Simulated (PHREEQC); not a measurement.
PHREEQC input (ion-association model, wateq4f.dat):

```
SOLUTION 1
  temp 25
  units mol/kgw
  pH 7 charge
  F 0.099035
  Na 3.5e-05
  S(6) 0.0064
END
```

Output (species under 1e-08 mol/kgw left out):

```
Initial solution 1.

-----------------------------Solution composition------------------------------

	Elements           Molality       Moles

	F                 9.904e-02   9.904e-02
	Na                3.500e-05   3.500e-05
	S(6)              6.400e-03   6.400e-03

----------------------------Description of solution----------------------------

                                       pH  =   1.879      Charge balance
                                       pe  =   4.000
                        Activity of water  =   0.998
                 Ionic strength (mol/kgw)  =   1.826e-02
                       Mass of water (kg)  =   1.000e+00
                 Total alkalinity (eq/kg)  =  -1.118e-01
                       Temperature (°C)  =  25.00
                  Electrical balance (eq)  =   1.306e-14
 Percent error, 100*(Cat-|An|)/(Cat+|An|)  =   0.00
                               Iterations  =   9
                                  Total H  = 1.111242e+02
                                  Total O  = 5.553182e+01

----------------------------Distribution of species----------------------------

                                               Log       Log       Log    mole V
   Species          Molality    Activity  Molality  Activity     Gamma  cm³/mol

   H+              1.481e-02   1.322e-02    -1.829    -1.879    -0.049      0.00
   H2O             5.551e+01   9.982e-01     1.744    -0.001     0.000     18.07
F             9.904e-02
   HF              6.844e-02   6.873e-02    -1.165    -1.163     0.002     (0)
   H2F2            1.226e-02   1.231e-02    -1.912    -1.910     0.002     (0)
   F-              3.976e-03   3.466e-03    -2.401    -2.460    -0.060     (0)
   HF2-            1.049e-03   9.141e-04    -2.979    -3.039    -0.060     (0)
   NaF             6.022e-08   6.048e-08    -7.220    -7.218     0.002     (0)
Na            3.500e-05
   Na+             3.459e-05   3.032e-05    -4.461    -4.518    -0.057     (0)
   NaSO4-          3.508e-07   3.086e-07    -6.455    -6.511    -0.056     (0)
   NaF             6.022e-08   6.048e-08    -7.220    -7.218     0.002     (0)
S(6)          6.400e-03
   SO4-2           3.420e-03   2.031e-03    -2.466    -2.692    -0.226     (0)
   HSO4-           2.980e-03   2.611e-03    -2.526    -2.583    -0.057     (0)
   NaSO4-          3.508e-07   3.086e-07    -6.455    -6.511    -0.056     (0)

------------------------------Saturation indices-------------------------------

  Phase               SI** log IAP   log K(298 K,   1 atm)

  H2(g)           -11.76    -14.91   -3.15  H2
  H2O(g)           -1.51     -0.00    1.51  H2O
  Mirabilite      -10.62    -11.74   -1.11  Na2SO4:10H2O
  O2(g)           -59.67    -62.57   -2.89  O2
  Thenardite      -11.55    -11.73   -0.18  Na2SO4

**For a gas, SI = log10(fugacity). Fugacity = pressure * phi / 1 atm.
  For ideal gases, phi = 1.
```

Precipitation was switched off in this run. wateq4f.dat counts part of the HF as a dimer, H2F2, which phreeqc.dat doesn't know; its constant is uncertain. Rows of some solids may be left out of the saturation table. The pe isn't typed and stays at its default of 4, so the indices of metals, sulfur and redox gases mean little.
